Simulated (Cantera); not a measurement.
Standard-state values (1 bar) from the NASA 1993 polynomials, evaluated with Cantera. Values are per mole of reaction as written; species without (g) are pure solids or liquids, kept so even where they would boil at 1 bar. VO: taken at fixed stoichiometry.

Zr + O2(g) ⇌ ZrO2(g)

```
T (K)  ΔH° (kJ)  ΔS° (J/K)  ΔG° (kJ)  log10 K
-----  --------  ---------  --------  -------
1600        ___        ___       ___      ___
1625        ___        ___       ___      ___
1650        ___        ___       ___      ___
1675     -301.3       13.1    -323.2    10.08
1700     -301.6       12.9    -323.5     9.94
1725        ___        ___       ___      ___
```

Q: Complete the blanks.

A: 
- 1600, ΔH° (kJ): -300.5
- 1600, ΔS° (J/K): 13.6
- 1600, ΔG° (kJ): -322.2
- 1600, log10 K: 10.52
- 1625, ΔH° (kJ): -300.8
- 1625, ΔS° (J/K): 13.4
- 1625, ΔG° (kJ): -322.5
- 1625, log10 K: 10.37
- 1650, ΔH° (kJ): -301.0
- 1650, ΔS° (J/K): 13.2
- 1650, ΔG° (kJ): -322.9
- 1650, log10 K: 10.22
- 1725, ΔH° (kJ): -301.8
- 1725, ΔS° (J/K): 12.8
- 1725, ΔG° (kJ): -323.9
- 1725, log10 K: 9.81
